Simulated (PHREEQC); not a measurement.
Predominance of Fe at 25 °C: total Fe 0.001 mol/kgw, in an inert sodium salt; pH is set by adding NaOH or an inert acid, and the ionic strength runs from 0.013 to 0.15 mol/kgw over the map. No CO2 enters from the air. The second axis is pe, inside the stability field of water, with full redox equilibrium. Only these solids could form: Goethite, Magnetite.  Each point names the form that holds most of the Fe.

The numbers come from PHREEQC with the ion-association model, wateq4f.dat.

Problem. Which form predominates at each of these points? (1) pH 13, pe -8.5 (Eh -0.50 V); (2) pH 8, pe 11 (Eh 0.65 V); (3) pH 10, pe 5 (Eh 0.30 V); (4) pH 1, pe 5 (Eh 0.30 V); (5) pH 8, pe -4 (Eh -0.24 V); (6) pH 1, pe 0.5 (Eh 0.03 V).

Solution. (1) Magnetite (solid); (2) Goethite (solid); (3) Goethite (solid); (4) Fe+2; (5) Magnetite (solid); (6) Fe+2.

Phases and species missing from the database can't appear, and slow reactions may keep a real system off this map.  Solid Fe(OH)2 and iron metal are not in the database.
